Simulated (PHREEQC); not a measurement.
A made-up water analysis in mmol/kgw, 60 °C, pH 2.95: Na 106; K 15.1; Ca 4.06; Mg 7.65; Cl 3.85; S(6) 71.4; Si 1.5; Sr 0.139.

Valence states are taken as typed.

Computed with PHREEQC (Pitzer model, pitzer.dat).

Each row changes one thing in this solution. This is a speciation only: nothing precipitates in the calculation.

```tsv
case	SO4-2 (mol/kgw)	HSO4- (mol/kgw)	SI of Celestite (SrSO4)	SI of SiO2(a) (SiO2)
as made	0.0655	0.00593	+0.27	-0.42
S(6) from 71.4 to 143 mmol/kgw	?	?	+0.34	-0.43
Ca from 4.06 to 2.03 mmol/kgw	?	?	+0.27	-0.42
```

Problem. Some entries are withheld; supply them.

Solution. 
- S(6) from 71.4 to 143 mmol/kgw, SO4-2 (mol/kgw): 0.133
- S(6) from 71.4 to 143 mmol/kgw, HSO4- (mol/kgw): 0.0102
- Ca from 4.06 to 2.03 mmol/kgw, SO4-2 (mol/kgw): 0.0653
- Ca from 4.06 to 2.03 mmol/kgw, HSO4- (mol/kgw): 0.00606

Some of these states are supersaturated (in Celestite, for instance). At this temperature some constants are extrapolated from 25 °C, and those without enthalpy data are left unchanged.
